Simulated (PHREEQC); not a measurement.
Part of a PHREEQC output (ion-association model, phreeqc.dat) (species under 1e-09 mol/kgw left out):

```
Initial solution 1.

-----------------------------Solution composition------------------------------

	Elements           Molality       Moles

	F                 2.934e-02   2.934e-02
	P                 3.300e-05   3.300e-05
	Si                8.900e-04   8.900e-04

----------------------------Description of solution----------------------------

                                       pH  =   2.307      Charge balance
                                       pe  =   4.000
    Specific Conductance (µS/cm,  20°C)  = 1708
                        Density (g/cm³)  =   0.99853
                               Volume (L)  =   1.00209
                        Activity of water  =   0.999
                 Ionic strength (mol/kgw)  =   6.197e-03
                       Mass of water (kg)  =   1.000e+00
                 Total alkalinity (eq/kg)  =  -2.937e-02
                       Temperature (°C)  =  20.00
                  Electrical balance (eq)  =  -3.988e-16
 Percent error, 100*(Cat-|An|)/(Cat+|An|)  =  -0.00
                               Iterations  =  10
                                  Total H  = 1.110383e+02
                                  Total O  = 5.550635e+01

----------------------------Distribution of species----------------------------

                                               Log       Log       Log    mole V
   Species          Molality    Activity  Molality  Activity     Gamma  cm³/mol

   H+              5.307e-03   4.927e-03    -2.275    -2.307    -0.032      0.00
   H2O             5.551e+01   9.995e-01     1.744    -0.000     0.000     18.05
F             2.934e-02
   HF              2.025e-02   2.028e-02    -1.694    -1.693     0.001     12.26
   F-              3.264e-03   3.000e-03    -2.486    -2.523    -0.037     -1.34
   SiF6-2          8.900e-04   6.432e-04    -3.051    -3.192    -0.141     42.40
   HF2-            2.432e-04   2.239e-04    -3.614    -3.650    -0.036     21.85
P             3.300e-05
   H2PO4-          2.026e-05   1.869e-05    -4.693    -4.728    -0.035     33.37
   H3PO4           1.274e-05   1.276e-05    -4.895    -4.894     0.001     47.12
Si            8.900e-04
   SiF6-2          8.900e-04   6.432e-04    -3.051    -3.192    -0.141     42.40

------------------------------Saturation indices-------------------------------

  Phase               SI** log IAP   log K(293 K,   1 atm)

  Chalcedony       -5.60     -9.21   -3.61  SiO2
  H2(g)           -12.65    -15.74   -3.09  H2
  H2O(g)           -1.63     -0.00    1.63  H2O
  O2(g)           -59.68    -62.54   -2.85  O2
  Quartz           -5.15     -9.21   -4.06  SiO2
  SiO2(a)          -6.45     -9.21   -2.75  SiO2

**For a gas, SI = log10(fugacity). Fugacity = pressure * phi / 1 atm.
  For ideal gases, phi = 1.
```

What share of the P does its main species hold, and what mean charge does dissolved P carry?

H2PO4- holds 61 % of the P; over all its species the charge per P is -0.61.

Precipitation was switched off in this run. SiF6-2 is the database's only silicon fluoride. Rows of some solids may be left out of the saturation table. The pe isn't typed and stays at its default of 4, so the indices of metals, sulfur and redox gases mean little. The printed conductance leaves out ions that have no diffusion coefficient in the database.
